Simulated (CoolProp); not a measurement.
A single-stage vapour-compression cycle with the fluid: evaporating at 239.15 K (dew point), condensing at 282.15 K (bubble point), superheat 0 K, subcooling 2 K, compressor efficiency 0.6, no pressure losses. The same conditions are run with several fluids, on thermodynamics alone (safety and materials aside).

Model: reference Helmholtz-energy equation of state of each fluid (trans-2-butene: Lemmon 2005; n-butane: Bücker 2006; vinyl chloride: Thol 2022; CHF3 (R23): Penoncello 2003; R1123: Akasaka 2020; ammonia: Gao 2020), in CoolProp.

```csv
fluid,cooling COP,pressure ratio,discharge temperature (K),refrigerating effect (kJ/kg),volumetric capacity (kJ/m³)
trans-2-butene,2.93,6.41,320.4,347,212
n-butane,2.90,6.22,310.9,321,220
vinyl chloride,2.92,5.81,364.4,310,405
CHF3 (R23),2.32,3.60,328.5,127,4720
R1123,2.66,4.07,317.5,146,2270
ammonia,2.79,6.07,434.2,1180,1020
```
